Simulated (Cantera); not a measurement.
Input (Python, Cantera) and output of one run.

```python
import numpy as np
import cantera as ct

gas_names = """
    O2 Br2
""".split()
cond_names = """
    Mg(L) MgBr2(s) MgO(s)
""".split()


# ... load() reads the species with a 1 bar reference pressure and builds the phases ...
species = {s.name: s for s in load("nasa_gas.yaml", gas_names) + load("nasa_condensed.yaml", cond_names)}
T = 950
g = {n: (s.thermo.h(T) - T * s.thermo.s(T)) / (ct.gas_constant * T * np.log(10)) for n, s in species.items()}
valid = cond_names  # the entries whose range holds T


def stable(la, lb):
    # potentials (over RT ln 10) of the two non-metals from log10 p(O2) and log10 p(Br2) in bar
    mu = {}
    mu["O"] = (g["O2"] + la) / 2
    mu["Br"] = (g["Br2"] + lb) / 2
    cost = {}
    for n in valid:
        c = species[n].composition
        cost[n] = (g[n] - sum(c.get(e, 0) * m for e, m in mu.items())) / c["Mg"]
    return min(cost, key=cost.get)


results = []
for lb in [0, -2.7, -5.3, -8, -10.7, -13.3, -16, -18.7, -21.3, -24]:
    row = [stable(la, lb) for la in [-25, -23.5, -22.1, -20.6, -19.1, -17.6, -16.2, -14.7, -13.2, -11.8, -10.3, -8.8, -7.4, -5.9, -4.4, -2.9, -1.5, 0]]
    results.append(row)
    print(f"{lb:6.1f}  " + " ".join(f"{valid.index(n):x}" for n in row))
print("key: " + ", ".join(f"{i:x} {n}" for i, n in enumerate(valid)))
```

Result:

```
   0.0  1 1 1 1 1 1 1 1 1 1 1 2 2 2 2 2 2 2
  -2.7  1 1 1 1 1 1 1 2 2 2 2 2 2 2 2 2 2 2
  -5.3  1 1 1 1 2 2 2 2 2 2 2 2 2 2 2 2 2 2
  -8.0  2 2 2 2 2 2 2 2 2 2 2 2 2 2 2 2 2 2
 -10.7  2 2 2 2 2 2 2 2 2 2 2 2 2 2 2 2 2 2
 -13.3  2 2 2 2 2 2 2 2 2 2 2 2 2 2 2 2 2 2
 -16.0  2 2 2 2 2 2 2 2 2 2 2 2 2 2 2 2 2 2
 -18.7  2 2 2 2 2 2 2 2 2 2 2 2 2 2 2 2 2 2
 -21.3  2 2 2 2 2 2 2 2 2 2 2 2 2 2 2 2 2 2
 -24.0  2 2 2 2 2 2 2 2 2 2 2 2 2 2 2 2 2 2
key: 0 Mg(L), 1 MgBr2(s), 2 MgO(s)
```

Standard-state values (1 bar) from the NASA 1993 polynomials, evaluated with Cantera. Not in the tables: oxide halides.
